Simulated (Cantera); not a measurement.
# Reactions in the system C-O-Ti

Cantera with NASA thermochemical tables; ideal gases at 1 bar, condensed phases pure. Values are per mole of reaction as written; species without (g) are pure solids or liquids, kept so even where they would boil at 1 bar. TiC, TiO: taken at fixed stoichiometry.

CO2(g) + 4 Ti2O3 ⇌ 7 TiO2 + TiC

```csv
T (K),ΔH° (kJ),ΔS° (J/K),ΔG° (kJ),log10 K
1000,-361.8,-213.6,-148.2,7.74
1100,-368.2,-219.7,-126.5,6.01
1200,-374.7,-225.4,-104.3,4.54
1300,-381.3,-230.6,-81.5,3.27
1400,-387.8,-235.4,-58.2,2.17
1500,-394.3,-239.9,-34.4,1.20
1600,-400.8,-244.1,-10.2,0.33
1700,-407.3,-248.1,14.4,-0.44
```

3 TiO ⇌ Ti + Ti2O3

```
T (K)  ΔH° (kJ)  ΔS° (J/K)  ΔG° (kJ)  log10 K         condensed phases
-----  --------  ---------  --------  -------  -----------------------
1000      114.5       17.2      97.3    -5.08  TiO(s), Ti(α), Ti2O3(s)
1100      114.7       17.4      95.6    -4.54  TiO(s), Ti(α), Ti2O3(s)
1200      118.4       20.6      93.7    -4.08  TiO(s), Ti(β), Ti2O3(s)
1300      104.5        9.6      92.0    -3.70  TiO(s), Ti(β), Ti2O3(s)
1400      102.9        8.4      91.1    -3.40  TiO(s), Ti(β), Ti2O3(s)
1500      100.9        7.0      90.3    -3.15  TiO(s), Ti(β), Ti2O3(s)
1600       98.7        5.6      89.7    -2.93  TiO(s), Ti(β), Ti2O3(s)
1700       96.1        4.0      89.2    -2.74  TiO(s), Ti(β), Ti2O3(s)
```

3 Ti + 5 O(g) ⇌ Ti3O5

```tsv
T (K)	ΔH° (kJ)	ΔS° (J/K)	ΔG° (kJ)	log10 K	condensed phases
1000	-3692.7	-743.2	-2949.5	154.06	Ti(α), Ti3O5(s)
1100	-3692.7	-743.1	-2875.2	136.53	Ti(α), Ti3O5(s)
1200	-3703.6	-752.6	-2800.4	121.90	Ti(β), Ti3O5(s)
1300	-3700.7	-750.3	-2725.3	109.50	Ti(β), Ti3O5(s)
1400	-3697.6	-748.0	-2650.4	98.89	Ti(β), Ti3O5(s)
1500	-3694.5	-745.9	-2575.7	89.69	Ti(β), Ti3O5(s)
1600	-3691.3	-743.8	-2501.2	81.66	Ti(β), Ti3O5(s)
1700	-3688.2	-741.9	-2426.9	74.57	Ti(β), Ti3O5(s)
```
